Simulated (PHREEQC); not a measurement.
PHREEQC input (ion-association model, wateq4f.dat):

```
SOLUTION 1
  temp 25
  units mol/kgw
  pH 7 charge
  F 0.0796
  N(-3) 0.0743
  C(4) 6.7e-05
  Na 0.000134
END
```

Output:

```
Initial solution 1.

-----------------------------Solution composition------------------------------

	Elements           Molality       Moles

	C(4)              6.700e-05   6.700e-05
	F                 7.960e-02   7.960e-02
	N(-3)             7.430e-02   7.430e-02
	Na                1.340e-04   1.340e-04

----------------------------Description of solution----------------------------

                                       pH  =   4.336      Charge balance
                                       pe  =   4.000
                        Activity of water  =   0.997
                 Ionic strength (mol/kgw)  =   7.448e-02
                       Mass of water (kg)  =   1.000e+00
                 Total alkalinity (eq/kg)  =  -5.166e-03
                       Total CO2 (mol/kg)  =   6.700e-05
                       Temperature (°C)  =  25.00
                  Electrical balance (eq)  =  -1.018e-13
 Percent error, 100*(Cat-|An|)/(Cat+|An|)  =  -0.00
                               Iterations  =   7
                                  Total H  = 1.113148e+02
                                  Total O  = 5.550635e+01

----------------------------Distribution of species----------------------------

                                               Log       Log       Log    mole V
   Species          Molality    Activity  Molality  Activity     Gamma  cm³/mol

   H+              5.511e-05   4.616e-05    -4.259    -4.336    -0.077      0.00
   OH-             2.761e-10   2.163e-10    -9.559    -9.665    -0.106     (0)
   H2O             5.551e+01   9.974e-01     1.744    -0.001     0.000     18.07
C(4)          6.700e-05
   CO2             6.620e-05   6.734e-05    -4.179    -4.172     0.007     (0)
   HCO3-           8.033e-07   6.472e-07    -6.095    -6.189    -0.094     (0)
   NaHCO3          3.739e-11   3.803e-11   -10.427   -10.420     0.007     (0)
   CO3-2           1.560e-12   6.577e-13   -11.807   -12.182    -0.375     (0)
   NaCO3-          1.588e-15   1.280e-15   -14.799   -14.893    -0.094     (0)
F             7.960e-02
   F-              7.336e-02   5.748e-02    -1.135    -1.240    -0.106     (0)
   HF              3.911e-03   3.979e-03    -2.408    -2.400     0.007     (0)
   HF2-            1.120e-03   8.776e-04    -2.951    -3.057    -0.106     (0)
   H2F2            4.056e-05   4.126e-05    -4.392    -4.384     0.007     (0)
   NaF             3.398e-06   3.456e-06    -5.469    -5.461     0.007     (0)
H(0)          2.965e-20
   H2              1.482e-20   1.508e-20   -19.829   -19.822     0.007     (0)
N(-3)         7.430e-02
   NH4+            7.430e-02   5.930e-02    -1.129    -1.227    -0.098     (0)
   NH3             7.321e-07   7.321e-07    -6.135    -6.135     0.000     (0)
Na            1.340e-04
   Na+             1.306e-04   1.045e-04    -3.884    -3.981    -0.097     (0)
   NaF             3.398e-06   3.456e-06    -5.469    -5.461     0.007     (0)
   NaHCO3          3.739e-11   3.803e-11   -10.427   -10.420     0.007     (0)
   NaCO3-          1.588e-15   1.280e-15   -14.799   -14.893    -0.094     (0)
O(0)          0.000e+00
   O2              0.000e+00   0.000e+00   -52.747   -52.739     0.007     (0)

------------------------------Saturation indices-------------------------------

  Phase               SI** log IAP   log K(298 K,   1 atm)

  CO2(g)           -2.70     -4.17   -1.47  CO2
  H2(g)           -16.67    -19.82   -3.15  H2
  H2O(g)           -1.51     -0.00    1.51  H2O
  Nahcolite        -9.62    -10.17   -0.55  NaHCO3
  Natron          -18.84    -20.16   -1.31  Na2CO3:10H2O
  NH3(g)           -7.91     -6.14    1.77  NH3
  O2(g)           -49.85    -52.74   -2.89  O2
  Thermonatrite   -20.27    -20.14    0.12  Na2CO3:H2O
  Trona           -29.52    -30.32   -0.80  NaHCO3:Na2CO3:2H2O

**For a gas, SI = log10(fugacity). Fugacity = pressure * phi / 1 atm.
  For ideal gases, phi = 1.
```

This is a speciation only: nothing precipitates in the calculation. Rows of some solids may be left out of the saturation table. The pe isn't typed and stays at its default of 4, so the indices of metals, sulfur and redox gases mean little.
